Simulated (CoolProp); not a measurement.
A single-stage vapour-compression cycle with CHF3 (R23): evaporating at 194.15 K (dew point), condensing at 261.15 K (bubble point), superheat 5 K, subcooling 0 K, compressor efficiency 0.6, no pressure losses. Each further row changes one setting.

Model: reference Helmholtz-energy equation of state, Penoncello 2003, in CoolProp.

```json
[
 {"case": "as stated", "cooling COP": "(withheld)", "pressure ratio": "14.8", "discharge temperature (K)": "386.0", "refrigerating effect (kJ/kg)": "149", "volumetric capacity (kJ/m³)": "789"},
 {"case": "evaporating temperature 199.15 K", "cooling COP": "1.31", "pressure ratio": "11.3", "discharge temperature (K)": "(withheld)", "refrigerating effect (kJ/kg)": "(withheld)", "volumetric capacity (kJ/m³)": "1030"},
 {"case": "condensing temperature 256.15 K", "cooling COP": "1.30", "pressure ratio": "12.7", "discharge temperature (K)": "374.8", "refrigerating effect (kJ/kg)": "(withheld)", "volumetric capacity (kJ/m³)": "831"},
 {"case": "subcooling 5 K", "cooling COP": "1.21", "pressure ratio": "14.8", "discharge temperature (K)": "386.0", "refrigerating effect (kJ/kg)": "157", "volumetric capacity (kJ/m³)": "831"},
 {"case": "superheat 15 K", "cooling COP": "(withheld)", "pressure ratio": "14.8", "discharge temperature (K)": "401.3", "refrigerating effect (kJ/kg)": "155", "volumetric capacity (kJ/m³)": "(withheld)"},
 {"case": "compressor efficiency 0.5", "cooling COP": "0.959", "pressure ratio": "14.8", "discharge temperature (K)": "(withheld)", "refrigerating effect (kJ/kg)": "149", "volumetric capacity (kJ/m³)": "789"}
]
```

Question: What belongs in the gaps?

Answer: 
- as stated, cooling COP: 1.15
- evaporating temperature 199.15 K, discharge temperature (K): 372.4
- evaporating temperature 199.15 K, refrigerating effect (kJ/kg): 151
- condensing temperature 256.15 K, refrigerating effect (kJ/kg): 156
- superheat 15 K, cooling COP: 1.14
- superheat 15 K, volumetric capacity (kJ/m³): 779
- compressor efficiency 0.5, discharge temperature (K): 414.1
